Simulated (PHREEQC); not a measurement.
# Buffer (model solution)

Dissolve 0.0209 mol/kgw HF and 0.0017 mol/kgw K2HPO4 at 25 °C. It is in equilibrium with CO2 at log p = -3.4 (atm). Otherwise closed; pH follows from the charge balance.

The numbers come from PHREEQC with the ion-association model, phreeqc.dat.

```json
{
 "pH": "2.60",
 "ionic_strength": "0.00611 mol/kgw",
 "total_alkalinity": "-19.2 meq/kg"
}
```

```tsv
species	molality	activity	log γ
HF	0.0158	0.0158	0.001
F-	0.00456	0.00419	-0.037
K+	0.00340	0.00313	-0.036
H+	0.00271	0.00251	-0.032
H2PO4-	0.00127	0.00117	-0.035
H3PO4	0.000432	0.000433	0.001
HF2-	0.000276	0.000254	-0.036
CO2	1.35e-5	1.36e-5	0.001
HPO4-2	4.00e-8	2.89e-8	-0.141
HCO3-	2.60e-9	2.40e-9	-0.035
```

Precipitation was switched off in this run.
